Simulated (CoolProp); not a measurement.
The fluid at 293.15 K and 0.862 MPa (gas) is heated at constant pressure to 455.2 K. The same conditions are run with several fluids, on thermodynamics alone (safety and materials aside).

Model: reference Helmholtz-energy equation of state of each fluid (carbonyl sulfide: Lemmon 2006; ethane: Bücker 2006; R1123: Akasaka 2020), in CoolProp.

| fluid | heat (kJ/kg) | final density (kg/m³) |
|---|---|---|
| carbonyl sulfide | (withheld) | (withheld) |
| ethane | (withheld) | (withheld) |
| R1123 | (withheld) | (withheld) |

Problem. Fill in the missing entries.

Solution. 
- carbonyl sulfide, heat (kJ/kg): 129
- carbonyl sulfide, final density (kg/m³): 14.0
- ethane, heat (kJ/kg): 345
- ethane, final density (kg/m³): 6.96
- R1123, heat (kJ/kg): 162
- R1123, final density (kg/m³): 19.1
